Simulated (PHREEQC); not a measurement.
PHREEQC input (ion-association model, wateq4f.dat):

```
SOLUTION 1
  temp 20
  units mmol/kgw
  pH 7 charge
  N(5) 7.6
  Pb 3.8
  Cl 0.092
  Zn 0.046
  S(6) 28.1
  Na 4.2
END
```

Output (species under 1e-12 mol/kgw left out):

```
Initial solution 1.

-----------------------------Solution composition------------------------------

	Elements           Molality       Moles

	Cl                9.200e-05   9.200e-05
	N(5)              7.600e-03   7.600e-03
	Na                4.200e-03   4.200e-03
	Pb                3.800e-03   3.800e-03
	S(6)              2.810e-02   2.810e-02
	Zn                4.600e-05   4.600e-05

----------------------------Description of solution----------------------------

                                       pH  =   1.508      Charge balance
                                       pe  =   4.000
                        Activity of water  =   0.999
                 Ionic strength (mol/kgw)  =   5.632e-02
                       Mass of water (kg)  =   1.000e+00
                 Total alkalinity (eq/kg)  =  -5.200e-02
                       Temperature (°C)  =  20.00
                  Electrical balance (eq)  =   1.922e-11
 Percent error, 100*(Cat-|An|)/(Cat+|An|)  =   0.00
                               Iterations  =   8
                                  Total H  = 1.110644e+02
                                  Total O  = 5.564142e+01

----------------------------Distribution of species----------------------------

                                               Log       Log       Log    mole V
   Species          Molality    Activity  Molality  Activity     Gamma  cm³/mol

   H+              3.652e-02   3.104e-02    -1.438    -1.508    -0.071      0.00
   H2O             5.551e+01   9.987e-01     1.744    -0.001     0.000     18.05
Cl            9.200e-05
   Cl-             8.968e-05   7.231e-05    -4.047    -4.141    -0.094     (0)
   PbCl+           2.319e-06   1.892e-06    -5.635    -5.723    -0.088     (0)
   ZnCl+           2.715e-09   2.199e-09    -8.566    -8.658    -0.092     (0)
   PbCl2           2.353e-10   2.384e-10    -9.628    -9.623     0.006     (0)
N(5)          7.600e-03
   NO3-            7.519e-03   6.009e-03    -2.124    -2.221    -0.097     (0)
   PbNO3+          8.123e-05   6.626e-05    -4.090    -4.179    -0.088     (0)
Na            4.200e-03
   Na+             4.108e-03   3.360e-03    -2.386    -2.474    -0.087     (0)
   NaSO4-          9.215e-05   7.585e-05    -4.035    -4.120    -0.085     (0)
Pb            3.800e-03
   PbSO4           1.925e-03   1.950e-03    -2.716    -2.710     0.006     (0)
   Pb+2            1.684e-03   7.454e-04    -2.774    -3.128    -0.354     (0)
   Pb(SO4)2-2      1.076e-04   4.762e-05    -3.968    -4.322    -0.354     (0)
   PbNO3+          8.123e-05   6.626e-05    -4.090    -4.179    -0.088     (0)
   PbCl+           2.319e-06   1.892e-06    -5.635    -5.723    -0.088     (0)
   PbOH+           5.733e-10   4.677e-10    -9.242    -9.330    -0.088     (0)
   PbCl2           2.353e-10   2.384e-10    -9.628    -9.623     0.006     (0)
   Pb2OH+3         4.881e-11   7.805e-12   -10.311   -11.108    -0.796     (0)
S(6)          2.810e-02
   HSO4-           1.548e-02   1.262e-02    -1.810    -1.899    -0.089     (0)
   SO4-2           1.037e-02   4.653e-03    -1.984    -2.332    -0.348     (0)
   PbSO4           1.925e-03   1.950e-03    -2.716    -2.710     0.006     (0)
   Pb(SO4)2-2      1.076e-04   4.762e-05    -3.968    -4.322    -0.354     (0)
   NaSO4-          9.215e-05   7.585e-05    -4.035    -4.120    -0.085     (0)
   ZnSO4           1.464e-05   1.483e-05    -4.835    -4.829     0.006     (0)
   Zn(SO4)2-2      1.317e-06   5.831e-07    -5.880    -6.234    -0.354     (0)
Zn            4.600e-05
   Zn+2            3.004e-05   1.414e-05    -4.522    -4.850    -0.327     (0)
   ZnSO4           1.464e-05   1.483e-05    -4.835    -4.829     0.006     (0)
   Zn(SO4)2-2      1.317e-06   5.831e-07    -5.880    -6.234    -0.354     (0)
   ZnCl+           2.715e-09   2.199e-09    -8.566    -8.658    -0.092     (0)

------------------------------Saturation indices-------------------------------

  Phase               SI** log IAP   log K(293 K,   1 atm)

  Anglesite         2.36     -5.46   -7.82  PbSO4
  Bianchite        -5.42     -7.19   -1.76  ZnSO4:6H2O
  Cotunnite        -6.57    -11.41   -4.84  PbCl2
  Goslarite        -5.18     -7.19   -2.00  ZnSO4:7H2O
  H2(g)           -11.02    -14.14   -3.13  H2
  H2O(g)           -1.64     -0.00    1.64  H2O
  Halite           -8.19     -6.61    1.57  NaCl
  Larnakite        -5.37     -5.57   -0.20  PbO:PbSO4
  Litharge        -13.04     -0.11   12.92  PbO
  Massicot        -13.23     -0.11   13.12  PbO
  Minium          -64.29     10.68   74.97  Pb3O4
  Mirabilite       -5.93     -7.29   -1.35  Na2SO4:10H2O
  O2(g)           -62.88    -65.73   -2.85  O2
  Pb(OH)2          -8.44     -0.11    8.32  Pb(OH)2
  Pb2O(OH)2       -26.42     -0.22   26.20  PbO:Pb(OH)2
  Pb2O3           -50.25     10.79   61.04  Pb2O3
  Pb3O2SO4        -16.34     -5.68   10.66  PbSO4:2PbO
  Pb4(OH)6SO4     -26.90     -5.80   21.10  Pb4(OH)6SO4
  Pb4O3SO4        -28.33     -5.80   22.54  PbSO4:3PbO
  PbMetal         -15.39    -11.13    4.26  Pb
  PbO:0.3H2O      -13.09     -0.11   12.98  PbO:0.33H2O
  Plattnerite     -39.28     10.90   50.18  PbO2
  Thenardite       -7.11     -7.28   -0.17  Na2SO4
  Zincite(c)      -13.25     -1.83   11.41  ZnO
  Zincosite       -10.43     -7.18    3.25  ZnSO4
  Zn(NO3)2:6H2O   -12.67     -9.30    3.37  Zn(NO3)2:6H2O
  Zn(OH)2-a       -14.28     -1.83   12.45  Zn(OH)2
  Zn(OH)2-b       -13.58     -1.83   11.75  Zn(OH)2
  Zn(OH)2-c       -14.03     -1.83   12.20  Zn(OH)2
  Zn(OH)2-e       -13.33     -1.83   11.50  Zn(OH)2
  Zn(OH)2-g       -13.54     -1.83   11.71  Zn(OH)2
  Zn2(OH)2SO4     -16.52     -9.02    7.50  Zn2(OH)2SO4
  Zn2(OH)3Cl      -24.52     -9.32   15.20  Zn2(OH)3Cl
  Zn3O(SO4)2      -35.99    -16.20   19.80  ZnO:2ZnSO4
  Zn4(OH)6SO4     -41.09    -12.69   28.40  Zn4(OH)6SO4
  Zn5(OH)8Cl2     -58.97    -20.47   38.50  Zn5(OH)8Cl2
  ZnCl2           -20.38    -13.13    7.25  ZnCl2
  ZnMetal         -39.07    -12.85   26.22  Zn
  ZnO(a)          -13.14     -1.83   11.31  ZnO
  ZnSO4:H2O        -6.75     -7.18   -0.44  ZnSO4:H2O

**For a gas, SI = log10(fugacity). Fugacity = pressure * phi / 1 atm.
  For ideal gases, phi = 1.
```

No solid was allowed to form. The solution is supersaturated, for example in Anglesite, so a real one may precipitate; this is no full list. Rows of some solids may be left out of the saturation table. The pe isn't typed and stays at its default of 4, so the indices of metals, sulfur and redox gases mean little.
